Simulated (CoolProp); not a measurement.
A single-stage vapour-compression cycle with the fluid: evaporating at 217.15 K (dew point), condensing at 246.15 K (bubble point), superheat 0 K, subcooling 2 K, compressor efficiency 0.85, no pressure losses. The same conditions are run with several fluids, on thermodynamics alone (safety and materials aside).

The numbers come from the reference Helmholtz-energy equation of state of each fluid (R410A: Lemmon 2003; hydrogen sulfide: Lemmon 2006; propane: Lemmon 2009; dimethyl ether: Wu 2011; CH3F (R41): Lemmon 2006; R1234ze(E): Thol 2016) in CoolProp. Blends and air are pseudo-pure fits.

```
fluid             cooling COP  pressure ratio  discharge temperature (K)  refrigerating effect (kJ/kg)  volumetric capacity (kJ/m³)
----------------  -----------  --------------  -------------------------  ----------------------------  ---------------------------
R410A                    5.70            3.84                          ?                           239                            ?
hydrogen sulfide         5.64               ?                      306.7                             ?                            ?
propane                  5.82               ?                      265.7                           379                          498
dimethyl ether              ?            4.44                      277.1                           440                          235
CH3F (R41)               5.55            3.00                      288.6                           395                         2450
R1234ze(E)               5.81            4.87                      259.2                           182                          168
```

What belongs in the gaps?


- R410A, discharge temperature (K): 277.7
- R410A, volumetric capacity (kJ/m³): 796
- hydrogen sulfide, pressure ratio: 3.40
- hydrogen sulfide, refrigerating effect (kJ/kg): 487
- hydrogen sulfide, volumetric capacity (kJ/m³): 1180
- propane, pressure ratio: 3.59
- dimethyl ether, cooling COP: 5.83
